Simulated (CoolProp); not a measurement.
A single-stage vapour-compression cycle with the fluid: evaporating at 323.15 K (dew point), condensing at 368.15 K (bubble point), superheat 2 K, subcooling 8 K, compressor efficiency 0.6, no pressure losses. The same conditions are run with several fluids, on thermodynamics alone (safety and materials aside).

Computed with CoolProp (reference Helmholtz-energy equation of state of each fluid (water: Wagner 2002; R1234ze(E): Thol 2016; isobutene: Lemmon 2005; R21: Platzer 1990; benzene: Thol 2012; vinyl chloride: Thol 2022)). The equations of Platzer and Polt are older, rougher fits.

```tsv
fluid	cooling COP	pressure ratio	discharge temperature (K)	refrigerating effect (kJ/kg)	volumetric capacity (kJ/m³)
water	3.65	6.85	(withheld)	2230	184
R1234ze(E)	3.00	(withheld)	378.5	89.0	4700
isobutene	3.46	2.72	(withheld)	234	3430
R21	3.79	(withheld)	405.2	175	(withheld)
benzene	3.96	(withheld)	(withheld)	349	(withheld)
vinyl chloride	3.66	2.68	404.3	238	4900
```

Q: Complete the blanks.

A: 
- water, discharge temperature (K): 637.8
- R1234ze(E), pressure ratio: 2.75
- isobutene, discharge temperature (K): 376.8
- R21, pressure ratio: 3.02
- R21, volumetric capacity (kJ/m³): 2890
- benzene, pressure ratio: 4.34
- benzene, discharge temperature (K): 395.5
- benzene, volumetric capacity (kJ/m³): 371
